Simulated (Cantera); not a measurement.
Input (Python, Cantera) and output of one run.

```python
import numpy as np
import cantera as ct

gas_names = """
    C CCL CCL2 CCL3 CCL4 CH CHCL CHCL3 CH2 CH2CL2 CH3 CH3CL CH4 C2 C2CL2 C2CL4 C2CL6 C2H C2HCL
    C2H2,acetylene C2H2,vinylidene C2H3,vinyl C2H4 C2H5 C2H6 C3 C3H3,propargyl C3H4,allene C3H4,propyne
    C3H4,cyclo- C3H5,allyl C3H6,propylene C3H6,cyclo- C3H7,n-propyl C3H7,i-propyl C3H8 C4 C4H2
    C4H4,1,3-cyclo- C4H6,butadiene C4H6,2-butyne C4H6,cyclo- C4H8,1-butene C4H8,cis2-buten
    C4H8,tr2-butene C4H8,isobutene C4H8,cyclo- C4H9,n-butyl C4H9,i-butyl C4H9,s-butyl C4H9,t-butyl
    C4H10,isobutane C4H10,n-butane C5 C5H6,1,3cyclo- C5H8,cyclo- C5H10,1-pentene C5H10,cyclo-
    C5H11,pentyl C5H11,t-pentyl C5H12,n-pentane C5H12,i-pentane CH3C(CH3)2CH3 C6H2 C6H5,phenyl C6H6
    C6H10,cyclo- C6H12,1-hexene C6H12,cyclo- C6H13,n-hexyl C7H7,benzyl C7H8 C7H14,1-heptene
    C7H15,n-heptyl C7H16,n-heptane C8H8,styrene C8H10,ethylbenz C8H16,1-octene C8H17,n-octyl
    C8H18,isooctane C8H18,n-octane C9H19,n-nonyl C10H8,naphthale C10H21,n-decyl C12H9,o-bipheny
    C12H10,bipheny CL CL2 H HCL H2 Si SiC SiC2 SiC4H12 SiCL SiCL2 SiCL3 SiCL4 SiH SiHCL3 SiH2 SiH2CL2
    SiH3 SiH3CL SiH4 Si2 Si2C Si3
""".split()
cond_names = """
    C(gr) C6H6(L) C7H8(L) C8H18(L),n-octa Si(cr) Si(L) SiC(b)
""".split()


def load(file, names, dense=False):
    # The tables refer to 1 bar. Condensed volumes are neglected.
    table = {s.name: s for s in ct.Species.list_from_file(file)}
    out = []
    for n in names:
        d = dict(table[n].input_data)
        d["thermo"] = dict(d["thermo"], **{"reference-pressure": 1e5})
        if dense:
            d["equation-of-state"] = {"model": "constant-volume", "density": "1e6 g/cm^3"}
        out.append(ct.Species.from_dict(d))
    return out


gas = ct.Solution(thermo="ideal-gas", species=load("nasa_gas.yaml", gas_names))
cond = {s.name: ct.Solution(thermo="fixed-stoichiometry", species=[s], name=s.name)
        for s in load("nasa_condensed.yaml", cond_names, dense=True)}
atoms = {
    '(CH3)2SiCl2': {'C': 2, 'H': 6, 'Si': 1, 'CL': 2},
    'C3H8': {'C': 3, 'H': 8},
    'H2': {'H': 2},
}
top_T = {'C(gr)': 4500, 'SiC(b)': 3050}  # K; cautious upper limits of use, not melting points


def equilibrate(T, P, feed):
    n = {}
    for name, mol in feed.items():
        for a, k in atoms[name].items():
            n[a] = n.get(a, 0.0) + k * mol
    gas.TPX = T, P, n
    mass = sum(n.values()) * gas.mean_molecular_weight
    gas.equilibrate("TP")
    valid = [c for c in cond.values() if c.min_temp <= T <= top_T.get(c.name, c.max_temp)]
    mix = ct.Mixture([(gas, mass / gas.mean_molecular_weight)] + [(c, 0.0) for c in valid])
    mix.T, mix.P = T, P
    mix.equilibrate("TP", solver="vcs", rtol=1e-11, max_steps=5000)
    return mix


results = []
feed = {'(CH3)2SiCl2': 1, 'C3H8': 0.052, 'H2': 2.2}  # mol
for P in [100, 240, 560, 1300, 3200, 7500, 18000, 42000, 100000]:
    for T in [1325, 1425, 1525, 1625, 1725, 1825, 1925, 2025, 2125, 2225, 2325, 2425, 2525]:
        mix = equilibrate(T, P, feed)
        results.append((T, P, feed, dict(zip(mix.species_names, mix.species_moles))))

for T, P, feed, n in results:
    print(f"{T:7g} {P:10.4g}  " + (" + ".join(c for c in cond_names if n.get(c, 0) > 1e-12) or "gas only"))
```

It prints:

```
   1325        100  C(gr) + SiC(b)
   1425        100  C(gr) + SiC(b)
   1525        100  C(gr) + SiC(b)
   1625        100  C(gr) + SiC(b)
   1725        100  C(gr) + SiC(b)
   1825        100  C(gr) + SiC(b)
   1925        100  C(gr) + SiC(b)
   2025        100  C(gr) + SiC(b)
   2125        100  C(gr) + SiC(b)
   2225        100  C(gr) + SiC(b)
   2325        100  C(gr)
   2425        100  C(gr)
   2525        100  C(gr)
   1325        240  C(gr) + SiC(b)
   1425        240  C(gr) + SiC(b)
   1525        240  C(gr) + SiC(b)
   1625        240  C(gr) + SiC(b)
   1725        240  C(gr) + SiC(b)
   1825        240  C(gr) + SiC(b)
   1925        240  C(gr) + SiC(b)
   2025        240  C(gr) + SiC(b)
   2125        240  C(gr) + SiC(b)
   2225        240  C(gr) + SiC(b)
   2325        240  C(gr) + SiC(b)
   2425        240  C(gr)
   2525        240  C(gr)
   1325        560  C(gr) + SiC(b)
   1425        560  C(gr) + SiC(b)
   1525        560  C(gr) + SiC(b)
   1625        560  C(gr) + SiC(b)
   1725        560  C(gr) + SiC(b)
   1825        560  C(gr) + SiC(b)
   1925        560  C(gr) + SiC(b)
   2025        560  C(gr) + SiC(b)
   2125        560  C(gr) + SiC(b)
   2225        560  C(gr) + SiC(b)
   2325        560  C(gr) + SiC(b)
   2425        560  C(gr)
   2525        560  C(gr)
   1325       1300  C(gr) + SiC(b)
   1425       1300  C(gr) + SiC(b)
   1525       1300  C(gr) + SiC(b)
   1625       1300  C(gr) + SiC(b)
   1725       1300  C(gr) + SiC(b)
   1825       1300  C(gr) + SiC(b)
   1925       1300  C(gr) + SiC(b)
   2025       1300  C(gr) + SiC(b)
   2125       1300  C(gr) + SiC(b)
   2225       1300  C(gr) + SiC(b)
   2325       1300  C(gr) + SiC(b)
   2425       1300  C(gr) + SiC(b)
   2525       1300  C(gr)
   1325       3200  C(gr) + SiC(b)
   1425       3200  C(gr) + SiC(b)
   1525       3200  C(gr) + SiC(b)
   1625       3200  C(gr) + SiC(b)
   1725       3200  C(gr) + SiC(b)
   1825       3200  C(gr) + SiC(b)
   1925       3200  C(gr) + SiC(b)
   2025       3200  C(gr) + SiC(b)
   2125       3200  C(gr) + SiC(b)
   2225       3200  C(gr) + SiC(b)
   2325       3200  C(gr) + SiC(b)
   2425       3200  C(gr) + SiC(b)
   2525       3200  C(gr) + SiC(b)
   1325       7500  C(gr) + SiC(b)
   1425       7500  C(gr) + SiC(b)
   1525       7500  C(gr) + SiC(b)
   1625       7500  C(gr) + SiC(b)
   1725       7500  C(gr) + SiC(b)
   1825       7500  C(gr) + SiC(b)
   1925       7500  C(gr) + SiC(b)
   2025       7500  C(gr) + SiC(b)
   2125       7500  C(gr) + SiC(b)
   2225       7500  C(gr) + SiC(b)
   2325       7500  C(gr) + SiC(b)
   2425       7500  C(gr) + SiC(b)
   2525       7500  C(gr) + SiC(b)
   1325    1.8e+04  C(gr) + SiC(b)
   1425    1.8e+04  C(gr) + SiC(b)
   1525    1.8e+04  C(gr) + SiC(b)
   1625    1.8e+04  C(gr) + SiC(b)
   1725    1.8e+04  C(gr) + SiC(b)
   1825    1.8e+04  C(gr) + SiC(b)
   1925    1.8e+04  C(gr) + SiC(b)
   2025    1.8e+04  C(gr) + SiC(b)
   2125    1.8e+04  C(gr) + SiC(b)
   2225    1.8e+04  C(gr) + SiC(b)
   2325    1.8e+04  C(gr) + SiC(b)
   2425    1.8e+04  C(gr) + SiC(b)
   2525    1.8e+04  C(gr) + SiC(b)
   1325    4.2e+04  C(gr) + SiC(b)
   1425    4.2e+04  C(gr) + SiC(b)
   1525    4.2e+04  C(gr) + SiC(b)
   1625    4.2e+04  C(gr) + SiC(b)
   1725    4.2e+04  C(gr) + SiC(b)
   1825    4.2e+04  C(gr) + SiC(b)
   1925    4.2e+04  C(gr) + SiC(b)
   2025    4.2e+04  C(gr) + SiC(b)
   2125    4.2e+04  C(gr) + SiC(b)
   2225    4.2e+04  C(gr) + SiC(b)
   2325    4.2e+04  C(gr) + SiC(b)
   2425    4.2e+04  C(gr) + SiC(b)
   2525    4.2e+04  C(gr) + SiC(b)
   1325      1e+05  C(gr) + SiC(b)
   1425      1e+05  C(gr) + SiC(b)
   1525      1e+05  C(gr) + SiC(b)
   1625      1e+05  C(gr) + SiC(b)
   1725      1e+05  C(gr) + SiC(b)
   1825      1e+05  C(gr) + SiC(b)
   1925      1e+05  C(gr) + SiC(b)
   2025      1e+05  C(gr) + SiC(b)
   2125      1e+05  C(gr) + SiC(b)
   2225      1e+05  C(gr) + SiC(b)
   2325      1e+05  C(gr) + SiC(b)
   2425      1e+05  C(gr) + SiC(b)
   2525      1e+05  C(gr) + SiC(b)
```

These are equilibrium values from Cantera (NASA tables, ideal gas, pure condensed phases), not measurements of a reactor. The feed counts by its element totals alone. The tables' values for SiCl3 are old estimates.
